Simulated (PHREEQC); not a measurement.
Part of a PHREEQC output (ion-association model, wateq4f.dat) (species under 1e-09 mol/kgw left out):

```
Initial solution 1.

-----------------------------Solution composition------------------------------

	Elements           Molality       Moles

	C(4)              1.200e-02   1.200e-02
	Cl                9.957e-02   9.957e-02
	Fe(3)             3.300e-02   3.300e-02
	Mg                3.300e-02   3.300e-02
	Na                1.200e-02   1.200e-02
	S(6)              3.300e-02   3.300e-02

----------------------------Description of solution----------------------------

                                       pH  =   2.815      Charge balance
                                       pe  =   4.000
                        Activity of water  =   0.997
                 Ionic strength (mol/kgw)  =   2.072e-01
                       Mass of water (kg)  =   1.000e+00
                 Total alkalinity (eq/kg)  =  -5.457e-02
                       Total CO2 (mol/kg)  =   1.200e-02
                       Temperature (°C)  =   5.00
                  Electrical balance (eq)  =   5.934e-14
 Percent error, 100*(Cat-|An|)/(Cat+|An|)  =   0.00
                               Iterations  =  13
                                  Total H  = 1.110289e+02
                                  Total O  = 5.567617e+01

----------------------------Distribution of species----------------------------

                                               Log       Log       Log    mole V
   Species          Molality    Activity  Molality  Activity     Gamma  cm³/mol

   H+              1.911e-03   1.531e-03    -2.719    -2.815    -0.096      0.00
   H2O             5.551e+01   9.967e-01     1.744    -0.001     0.000     18.02
C(4)          1.200e-02
   CO2             1.200e-02   1.258e-02    -1.921    -1.900     0.021     (0)
   HCO3-           3.328e-06   2.496e-06    -5.478    -5.603    -0.125     (0)
   MgHCO3+         3.889e-07   2.809e-07    -6.410    -6.551    -0.141     (0)
   NaHCO3          1.184e-08   1.242e-08    -7.926    -7.906     0.021     (0)
Cl            9.957e-02
   Cl-             9.712e-02   6.954e-02    -1.013    -1.158    -0.145     (0)
   FeCl+2          1.635e-03   4.973e-04    -2.786    -3.303    -0.517     (0)
   FeCl2+          4.054e-04   3.048e-04    -3.392    -3.516    -0.124     (0)
   FeCl3           2.021e-06   2.119e-06    -5.695    -5.674     0.021     (0)
Fe(3)         3.300e-02
   FeSO4+          1.453e-02   1.079e-02    -1.838    -1.967    -0.129     (0)
   Fe+3            3.447e-03   4.672e-04    -2.463    -3.330    -0.868     (0)
   Fe3(OH)4+5      2.026e-03   1.620e-06    -2.693    -5.790    -3.097     (0)
   Fe2(OH)2+4      1.937e-03   2.018e-05    -2.713    -4.695    -1.982     (0)
   FeOH+2          1.829e-03   5.560e-04    -2.738    -3.255    -0.517     (0)
   FeCl+2          1.635e-03   4.973e-04    -2.786    -3.303    -0.517     (0)
   Fe(SO4)2-       9.776e-04   7.350e-04    -3.010    -3.134    -0.124     (0)
   FeCl2+          4.054e-04   3.048e-04    -3.392    -3.516    -0.124     (0)
   FeHSO4+2        1.495e-04   4.778e-05    -3.825    -4.321    -0.496     (0)
   Fe(OH)2+        7.090e-05   5.317e-05    -4.149    -4.274    -0.125     (0)
   FeCl3           2.021e-06   2.119e-06    -5.695    -5.674     0.021     (0)
   Fe(OH)3         1.670e-09   1.752e-09    -8.777    -8.756     0.021     (0)
Mg            3.300e-02
   Mg+2            2.862e-02   1.005e-02    -1.543    -1.998    -0.454     (0)
   MgSO4           4.378e-03   4.592e-03    -2.359    -2.338     0.021     (0)
   MgHCO3+         3.889e-07   2.809e-07    -6.410    -6.551    -0.141     (0)
Na            1.200e-02
   Na+             1.183e-02   8.852e-03    -1.927    -2.053    -0.126     (0)
   NaSO4-          1.748e-04   1.311e-04    -3.757    -3.882    -0.125     (0)
   NaHCO3          1.184e-08   1.242e-08    -7.926    -7.906     0.021     (0)
S(6)          3.300e-02
   FeSO4+          1.453e-02   1.079e-02    -1.838    -1.967    -0.129     (0)
   SO4-2           1.135e-02   3.385e-03    -1.945    -2.470    -0.525     (0)
   MgSO4           4.378e-03   4.592e-03    -2.359    -2.338     0.021     (0)
   Fe(SO4)2-       9.776e-04   7.350e-04    -3.010    -3.134    -0.124     (0)
   HSO4-           4.621e-04   3.386e-04    -3.335    -3.470    -0.135     (0)
   NaSO4-          1.748e-04   1.311e-04    -3.757    -3.882    -0.125     (0)
   FeHSO4+2        1.495e-04   4.778e-05    -3.825    -4.321    -0.496     (0)

------------------------------Saturation indices-------------------------------

  Phase               SI** log IAP   log K(278 K,   1 atm)

  Brucite         -14.64      3.63   18.27  Mg(OH)2
  CO2(g)           -0.71     -1.90   -1.19  CO2
  Epsomite         -2.19     -4.48   -2.29  MgSO4:7H2O
  Fe(OH)2.7Cl.3     6.96      3.92   -3.04  Fe(OH)2.7Cl0.3
  Fe(OH)3(a)        0.22      5.11    4.89  Fe(OH)3
  Goethite          5.35      5.11   -0.24  FeOOH
  H2(g)           -13.63    -16.69   -3.06  H2
  H2O(g)           -2.07     -0.00    2.06  H2O
  Halite           -4.74     -3.21    1.53  NaCl
  Hematite         12.61     10.23   -2.38  Fe2O3
  Jarosite-Na       3.27     -0.10   -3.37  NaFe3(SO4)2(OH)6
  JarositeH         1.62     -0.87   -2.48  (H3O)Fe3(SO4)2(OH)6
  Maghemite         3.84     10.23    6.39  Fe2O3
  Magnesite        -7.64    -15.34   -7.70  MgCO3
  Mirabilite       -4.48     -6.59   -2.11  Na2SO4:10H2O
  Nahcolite        -6.91     -7.66   -0.74  NaHCO3
  Natron          -15.32    -17.46   -2.14  Na2CO3:10H2O
  O2(g)           -63.21    -65.93   -2.71  O2
  Thenardite       -6.43     -6.58   -0.15  Na2SO4
  Thermonatrite   -17.72    -17.45    0.27  Na2CO3:H2O
  Trona           -25.26    -25.11    0.15  NaHCO3:Na2CO3:2H2O

**For a gas, SI = log10(fugacity). Fugacity = pressure * phi / 1 atm.
  For ideal gases, phi = 1.
```

### Question
What share of the S does its main species hold, and what mean charge does dissolved S carry?

### Answer
FeSO4+ holds 44 % of the S; over all its species the charge per S is -0.29.

Precipitation was switched off in this run. Examples of supersaturated solids here: Jarosite-Na, Hematite (slow to form). Others may be too. Constants without temperature data keep their 25 °C values here. Rows of some solids may be left out of the saturation table. The pe isn't typed and stays at its default of 4, so the indices of metals, sulfur and redox gases mean little. Solids whose constants lack an enthalpy keep their 25 °C log K in the table.
